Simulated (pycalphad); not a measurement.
An equivalent pycalphad script:

```python
from pycalphad import Database, equilibrium, calculate, variables as v
import numpy as np
db = Database('COST507.tdb')
comps = ['AL', 'SI', 'C', 'VA']
phases = ['AL4C3', 'AL4SIC4', 'AL8SIC7', 'CSI', 'DIAMOND_A4', 'FCC_A1', 'GRAPHITE', 'LIQUID']
eq = equilibrium(db, comps, phases, {v.X('SI'): 0.0084, v.X('C'): 0.0122, v.T: np.arange(1850, 499, -25), v.P: 101325, v.N: 1}, output=['HM', 'SM'])
```

CALPHAD calculation (pycalphad, COST 507 light-alloy database (1999)), 1 atm. These are 1990s assessments: newer ones move some temperatures and phases. Amounts are mole fractions of atoms.

Results at three of the temperatures:

```
T = 1725.00 K, P = 101325 Pa, N = 1 mol of atoms
G = -103034 J/mol, H = 53106 J/mol, S = 90.52 J/(mol K)  (SER reference)
chemical potentials (J/mol): Al -103045, Si -152130, C -68303
phase             fraction      x(Al)      x(Si)       x(C)
LIQUID              0.9753     0.9897     0.0086     0.0017
AL4C3               0.0247     0.5710   0.000393     0.4286
```

```
T = 1575.00 K, P = 101325 Pa, N = 1 mol of atoms
G = -89686 J/mol, H = 48043 J/mol, S = 87.45 J/(mol K)  (SER reference)
chemical potentials (J/mol): Al -89587, Si -132583, C -68114
phase             fraction      x(Al)      x(Si)       x(C)
LIQUID              0.9722     0.9911     0.0086   0.000313
AL4C3               0.0278     0.5711   0.000362     0.4286
```

```
T = 1100.00 K, P = 101325 Pa, N = 1 mol of atoms
G = -50699 J/mol, H = 32982 J/mol, S = 76.07 J/(mol K)  (SER reference)
chemical potentials (J/mol): Al -50271, Si -73443, C -69374
phase             fraction      x(Al)      x(Si)       x(C)
LIQUID              0.9715     0.9914     0.0086   8.43e-08
AL4C3               0.0285     0.5712   0.000251     0.4286
```

Changes of the phase set, refined by bisection:

| T (K) | phases above | phases below |
|---|---|---|
| 928.2 | AL4C3 + LIQUID | AL4C3 + FCC_A1 + LIQUID |
| 927.8 | AL4C3 + FCC_A1 + LIQUID | AL8SIC7 + FCC_A1 + LIQUID |
| 893.5 | AL8SIC7 + FCC_A1 + LIQUID | AL8SIC7 + FCC_A1 |
| 809.7 | AL8SIC7 + FCC_A1 | AL4SIC4 + AL8SIC7 + FCC_A1 |
| 771.4 | AL4SIC4 + AL8SIC7 + FCC_A1 | AL4SIC4 + FCC_A1 |
| 740.6 | AL4SIC4 + FCC_A1 | AL4SIC4 + DIAMOND_A4 + FCC_A1 |
| 698 ± 1 | AL4SIC4 + DIAMOND_A4 + FCC_A1 | AL8SIC7 + DIAMOND_A4 + FCC_A1 |

Database names, with the compositions (at.%) that they take in these runs: AL4C3: Al 57 C 43; AL8SIC7: Al 50 C 44 Si 6; AL4SIC4: Al 44 C 44 Si 11. FCC_A1 is fcc; DIAMOND_A4 is diamond (Si).
